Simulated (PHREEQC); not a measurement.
Part of a PHREEQC output (ion-association model, phreeqc.dat) (species under 1e-09 mol/kgw left out):

```
Initial solution 1.

-----------------------------Solution composition------------------------------

	Elements           Molality       Moles

	B                 1.900e-02   1.900e-02
	F                 7.600e-02   7.600e-02
	Na                4.200e-01   4.200e-01
	S(6)              2.100e-01   2.100e-01

----------------------------Description of solution----------------------------

                                       pH  =   2.816      Charge balance
                                       pe  =   4.000
    Specific Conductance (µS/cm,  75°C)  = 58389
                        Density (g/cm³)  =   1.00100
                               Volume (L)  =   1.03066
                        Activity of water  =   0.990
                 Ionic strength (mol/kgw)  =   4.969e-01
                       Mass of water (kg)  =   1.000e+00
                 Total alkalinity (eq/kg)  =  -7.600e-02
                       Temperature (°C)  =  75.00
                  Electrical balance (eq)  =   6.278e-11
 Percent error, 100*(Cat-|An|)/(Cat+|An|)  =   0.00
                               Iterations  =   7
                                  Total H  = 1.110522e+02
                                  Total O  = 5.635658e+01

----------------------------Distribution of species----------------------------

                                               Log       Log       Log    mole V
   Species          Molality    Activity  Molality  Activity     Gamma  cm³/mol

   H+              2.048e-03   1.529e-03    -2.689    -2.816    -0.127      0.00
   H2O             5.551e+01   9.897e-01     1.744    -0.004     0.000     18.48
B             1.900e-02
   BF4-            1.427e-02   1.012e-02    -1.846    -1.995    -0.149     (0)
   H3BO3           2.290e-03   2.568e-03    -2.640    -2.590     0.050     41.59
   BF3OH-          1.393e-03   9.881e-04    -2.856    -3.005    -0.149     (0)
   BF2(OH)2-       1.046e-03   7.418e-04    -2.980    -3.130    -0.149     (0)
   BF(OH)3-        3.884e-06   2.754e-06    -5.411    -5.560    -0.149     (0)
   H2BO3-          2.976e-09   2.111e-09    -8.526    -8.676    -0.149     (0)
F             7.600e-02
   BF4-            1.427e-02   1.012e-02    -1.846    -1.995    -0.149     (0)
   HF              9.379e-03   1.052e-02    -2.028    -1.978     0.050     13.82
   F-              2.838e-03   1.721e-03    -2.547    -2.764    -0.217     -1.39
   BF3OH-          1.393e-03   9.881e-04    -2.856    -3.005    -0.149     (0)
   BF2(OH)2-       1.046e-03   7.418e-04    -2.980    -3.130    -0.149     (0)
   NaF             2.201e-04   2.468e-04    -3.657    -3.608     0.050      8.38
   HF2-            1.107e-04   7.851e-05    -3.956    -4.105    -0.149     23.42
   BF(OH)3-        3.884e-06   2.754e-06    -5.411    -5.560    -0.149     (0)
Na            4.200e-01
   Na+             3.612e-01   2.492e-01    -0.442    -0.603    -0.161      0.72
   NaSO4-          5.854e-02   3.919e-02    -1.233    -1.407    -0.174     17.20
   NaF             2.201e-04   2.468e-04    -3.657    -3.608     0.050      8.38
S(6)          2.100e-01
   SO4-2           1.336e-01   2.392e-02    -0.874    -1.621    -0.747     19.45
   NaSO4-          5.854e-02   3.919e-02    -1.233    -1.407    -0.174     17.20
   HSO4-           1.783e-02   1.264e-02    -1.749    -1.898    -0.149     42.28

------------------------------Saturation indices-------------------------------

  Phase               SI** log IAP   log K(348 K,   1 atm)

  H2(g)           -13.83    -16.97   -3.13  H2
  H2O(g)           -0.43     -0.00    0.42  H2O
  O2(g)           -41.54    -44.64   -3.10  O2

**For a gas, SI = log10(fugacity). Fugacity = pressure * phi / 1 atm.
  For ideal gases, phi = 1.
```

Question: What share of the F does its main species hold, and what mean charge does dissolved F carry?

Answer: BF4- holds 75 % of the F; over all its species the charge per F is -0.26.

This is a speciation only: nothing precipitates in the calculation. At this temperature some constants are extrapolated from 25 °C, and those without enthalpy data are left unchanged. Real BF4- forms and hydrolyses slowly; the run takes it at equilibrium. Rows of some solids may be left out of the saturation table. The pe isn't typed and stays at its default of 4, so the indices of metals, sulfur and redox gases mean little. The printed conductance leaves out ions that have no diffusion coefficient in the database. Solids whose constants lack an enthalpy keep their 25 °C log K in the table.
